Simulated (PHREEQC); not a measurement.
Part of a PHREEQC output (ion-association model, wateq4f.dat) (species under 1e-09 mol/kgw left out):

```
Initial solution 1.

-----------------------------Solution composition------------------------------

	Elements           Molality       Moles

	B                 7.200e-03   7.200e-03
	Cl                3.400e-01   3.400e-01
	Cu(2)             1.700e-01   1.700e-01
	N(5)              7.800e-04   7.800e-04

----------------------------Description of solution----------------------------

                                       pH  =   3.221      Charge balance
                                       pe  =   4.000
                        Activity of water  =   0.992
                 Ionic strength (mol/kgw)  =   4.466e-01
                       Mass of water (kg)  =   1.000e+00
                 Total alkalinity (eq/kg)  =  -7.800e-04
                       Temperature (°C)  =  25.00
                  Electrical balance (eq)  =   1.342e-09
 Percent error, 100*(Cat-|An|)/(Cat+|An|)  =   0.00
                               Iterations  =   8
                                  Total H  = 1.110348e+02
                                  Total O  = 5.553016e+01

----------------------------Distribution of species----------------------------

                                               Log       Log       Log    mole V
   Species          Molality    Activity  Molality  Activity     Gamma  cm³/mol

   H+              7.820e-04   6.007e-04    -3.107    -3.221    -0.115      0.00
   H2O             5.551e+01   9.917e-01     1.744    -0.004     0.000     18.07
B             7.200e-03
   H3BO3           7.200e-03   7.980e-03    -2.143    -2.098     0.045     (0)
   H2BO3-          1.269e-08   7.644e-09    -7.897    -8.117    -0.220     (0)
Cl            3.400e-01
   Cl-             3.070e-01   2.000e-01    -0.513    -0.699    -0.186     (0)
   CuCl+           2.929e-02   1.928e-02    -1.533    -1.715    -0.181     (0)
   CuCl2           1.869e-03   2.071e-03    -2.728    -2.684     0.045     (0)
   CuCl3-          2.232e-06   1.470e-06    -5.651    -5.833    -0.181     (0)
   CuCl4-2         6.581e-09   1.473e-09    -8.182    -8.832    -0.650     (0)
Cu(2)         1.700e-01
   Cu+2            1.388e-01   3.582e-02    -0.857    -1.446    -0.588     (0)
   CuCl+           2.929e-02   1.928e-02    -1.533    -1.715    -0.181     (0)
   CuCl2           1.869e-03   2.071e-03    -2.728    -2.684     0.045     (0)
   CuCl3-          2.232e-06   1.470e-06    -5.651    -5.833    -0.181     (0)
   CuOH+           8.982e-07   5.914e-07    -6.047    -6.228    -0.181     (0)
   Cu2(OH)2+2      5.354e-07   1.530e-07    -6.271    -6.815    -0.544     (0)
   CuCl4-2         6.581e-09   1.473e-09    -8.182    -8.832    -0.650     (0)
   Cu(OH)2         1.841e-09   2.040e-09    -8.735    -8.690     0.045     (0)
N(5)          7.800e-04
   NO3-            7.800e-04   4.860e-04    -3.108    -3.313    -0.206     (0)

------------------------------Saturation indices-------------------------------

  Phase               SI** log IAP   log K(298 K,   1 atm)

  Atacamite        -1.28      6.06    7.34  Cu2(OH)3Cl
  Cu(OH)2          -3.65      4.99    8.64  Cu(OH)2
  Cu2(OH)3NO3      -5.79      3.45    9.24  Cu2(OH)3NO3
  H2(g)           -14.44    -17.59   -3.15  H2
  H2O(g)           -1.51     -0.00    1.51  H2O
  Melanothallite   -6.57     -2.84    3.73  CuCl2
  O2(g)           -54.31    -57.20   -2.89  O2
  Tenorite         -2.63      4.99    7.62  CuO

**For a gas, SI = log10(fugacity). Fugacity = pressure * phi / 1 atm.
  For ideal gases, phi = 1.
```

Task: What share of the Cu does its main species hold, and what mean charge does dissolved Cu carry?

Result: Cu+2 holds 82 % of the Cu; over all its species the charge per Cu is 1.81.

No solid was allowed to form. Rows of some solids may be left out of the saturation table. The pe isn't typed and stays at its default of 4, so the indices of metals, sulfur and redox gases mean little.
